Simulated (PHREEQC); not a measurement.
Part of a PHREEQC output (ion-association model, phreeqc.dat) (species under 1e-09 mol/kgw left out):

```
Initial solution 1.

-----------------------------Solution composition------------------------------

	Elements           Molality       Moles

	Cl                3.200e-04   3.200e-04
	Na                2.432e-02   2.432e-02
	S(6)              4.100e-02   4.100e-02

----------------------------Description of solution----------------------------

                                       pH  =   1.504      Charge balance
                                       pe  =   4.000
    Specific Conductance (µS/cm,   5°C)  = 8968
                        Density (g/cm³)  =   1.00356
                               Volume (L)  =   1.00100
                        Activity of water  =   0.998
                 Ionic strength (mol/kgw)  =   8.048e-02
                       Mass of water (kg)  =   1.000e+00
                 Total alkalinity (eq/kg)  =  -5.800e-02
                       Temperature (°C)  =   5.00
                  Electrical balance (eq)  =   1.149e-14
 Percent error, 100*(Cat-|An|)/(Cat+|An|)  =   0.00
                               Iterations  =   9
                                  Total H  = 1.110704e+02
                                  Total O  = 5.567022e+01

----------------------------Distribution of species----------------------------

                                               Log       Log       Log    mole V
   Species          Molality    Activity  Molality  Activity     Gamma  cm³/mol

   H+              3.740e-02   3.136e-02    -1.427    -1.504    -0.077      0.00
   H2O             5.551e+01   9.983e-01     1.744    -0.001     0.000     18.02
Cl            3.200e-04
   Cl-             3.200e-04   2.521e-04    -3.495    -3.599    -0.104     17.17
Na            2.432e-02
   Na+             2.350e-02   1.887e-02    -1.629    -1.724    -0.095     -2.57
   NaSO4-          8.226e-04   6.632e-04    -3.085    -3.178    -0.094     15.97
S(6)          4.100e-02
   HSO4-           2.060e-02   1.646e-02    -1.686    -1.784    -0.097     38.40
   SO4-2           1.958e-02   8.033e-03    -1.708    -2.095    -0.387     11.07
   NaSO4-          8.226e-04   6.632e-04    -3.085    -3.178    -0.094     15.97

------------------------------Saturation indices-------------------------------

  Phase               SI** log IAP   log K(278 K,   1 atm)

  H2(g)           -11.03    -14.06   -3.03  H2
  H2O(g)           -2.06     -0.00    2.06  H2O
  Halite           -6.88     -5.32    1.55  NaCl
  O2(g)           -68.46    -71.17   -2.71  O2

**For a gas, SI = log10(fugacity). Fugacity = pressure * phi / 1 atm.
  For ideal gases, phi = 1.
```

Problem. What share of the Na does its main species hold, and what mean charge does dissolved Na carry?

Solution. Na+ holds 97 % of the Na; over all its species the charge per Na is 0.93.

No solid was allowed to form. Complexes and solids missing from the database can't appear. Constants without temperature data keep their 25 °C values here. Rows of some solids may be left out of the saturation table. The pe isn't typed and stays at its default of 4, so the indices of metals, sulfur and redox gases mean little. Solids whose constants lack an enthalpy keep their 25 °C log K in the table.
